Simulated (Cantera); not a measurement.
Cantera run:

```python
import numpy as np
import cantera as ct

gas_names = """
    C CH CH2 CH3 CH4 CN C2 C2H C2H2,acetylene C2H2,vinylidene C2H3,vinyl CH3CN C2H4 C2H5 C2H6 CCN CNC
    C2N2 C3 C3H3,propargyl C3H4,allene C3H4,propyne C3H4,cyclo- C3H5,allyl C3H6,propylene C3H6,cyclo-
    C3H7,n-propyl C3H7,i-propyl C3H8 C4 C4H2 C4H4,1,3-cyclo- C4H6,butadiene C4H6,2-butyne C4H6,cyclo-
    C4H8,1-butene C4H8,cis2-buten C4H8,tr2-butene C4H8,isobutene C4H8,cyclo- C4H9,n-butyl C4H9,i-butyl
    C4H9,s-butyl C4H9,t-butyl C4H10,isobutane C4H10,n-butane C4N2 C5 C5H6,1,3cyclo- C5H8,cyclo-
    C5H10,1-pentene C5H10,cyclo- C5H11,pentyl C5H11,t-pentyl C5H12,n-pentane C5H12,i-pentane
    CH3C(CH3)2CH3 C6H2 C6H5,phenyl C6H6 C6H10,cyclo- C6H12,1-hexene C6H12,cyclo- C6H13,n-hexyl
    C7H7,benzyl C7H8 C7H14,1-heptene C7H15,n-heptyl C7H16,n-heptane C8H8,styrene C8H10,ethylbenz
    C8H16,1-octene C8H17,n-octyl C8H18,isooctane C8H18,n-octane C9H19,n-nonyl C10H8,naphthale
    C10H21,n-decyl C12H9,o-bipheny C12H10,bipheny H HCN HCCN HNC H2 N NH NH2 NH3 N2 N2H2 N2H4 Ti
""".split()
cond_names = """
    C(gr) C6H6(L) C7H8(L) C8H18(L),n-octa Ti(a) Ti(b) Ti(L) TiC(s) TiC(L) TiN(s) TiN(L)
""".split()


def load(file, names, dense=False):
    # The tables refer to 1 bar. Condensed volumes are neglected.
    table = {s.name: s for s in ct.Species.list_from_file(file)}
    out = []
    for n in names:
        d = dict(table[n].input_data)
        d["thermo"] = dict(d["thermo"], **{"reference-pressure": 1e5})
        if dense:
            d["equation-of-state"] = {"model": "constant-volume", "density": "1e6 g/cm^3"}
        out.append(ct.Species.from_dict(d))
    return out


gas = ct.Solution(thermo="ideal-gas", species=load("nasa_gas.yaml", gas_names))
cond = {s.name: ct.Solution(thermo="fixed-stoichiometry", species=[s], name=s.name)
        for s in load("nasa_condensed.yaml", cond_names, dense=True)}
atoms = {
    'Ti(NMe2)4': {'Ti': 1, 'C': 8, 'H': 24, 'N': 4},
    'CH4': {'C': 1, 'H': 4},
    'N2': {'N': 2},
}
top_T = {'C(gr)': 4500}  # K; cautious upper limits of use, not melting points


def equilibrate(T, P, feed):
    n = {}
    for name, mol in feed.items():
        for a, k in atoms[name].items():
            n[a] = n.get(a, 0.0) + k * mol
    gas.TPX = T, P, n
    mass = sum(n.values()) * gas.mean_molecular_weight
    gas.equilibrate("TP")
    valid = [c for c in cond.values() if c.min_temp <= T <= top_T.get(c.name, c.max_temp)]
    mix = ct.Mixture([(gas, mass / gas.mean_molecular_weight)] + [(c, 0.0) for c in valid])
    mix.T, mix.P = T, P
    mix.equilibrate("TP", solver="vcs", rtol=1e-11, max_steps=5000)
    return mix


results = []
feed = {'Ti(NMe2)4': 1, 'CH4': 0.97, 'N2': 14}  # mol
T = 1248  # K
P = 2600  # Pa
mix = equilibrate(T, P, feed)
results.append((T, P, feed, dict(zip(mix.species_names, mix.species_moles))))
print(gas.report(threshold=1e-06))
for i in range(1, mix.n_phases):
    print(f"{mix.phase(i).name:16s} {mix.phase_moles(i):12.5e} mol")
```

Output:

```
       temperature   1248 K
          pressure   2600 Pa
           density   0.0039355 kg/m^3
  mean mol. weight   15.706 kg/kmol
   phase of matter   gas

                          1 kg             1 kmol
                     ---------------   ---------------
          enthalpy        1.8501e+06        2.9059e+07  J
   internal energy        1.1895e+06        1.8683e+07  J
           entropy             15412        2.4207e+05  J/K
    Gibbs function       -1.7384e+07       -2.7304e+08  J
 heat capacity c_p            2078.4             32644  J/K
 heat capacity c_v              1549             24329  J/K

                      mass frac. Y      mole frac. X     chem. pot. / RT
                     ---------------   ---------------   ---------------
               CH4        6.6347e-05        6.4955e-05           -46.827
                 H        1.2789e-07        1.9927e-06           -11.241
               HCN        0.00010673        6.2025e-05           -27.984
                H2           0.06076           0.47337           -22.481
                N2           0.93906            0.5265           -29.757
     [  +88 minor]        1.9169e-06         1.469e-06

C(gr)             8.96624e+00 mol
Ti(b)             0.00000e+00 mol
TiC(s)            0.00000e+00 mol
TiN(s)            1.00000e+00 mol
```

Equilibrium computed with Cantera from the NASA thermochemical tables; the gas is ideal and each condensed phase is pure. The feed counts by its element totals alone. TiN: taken at fixed stoichiometry.
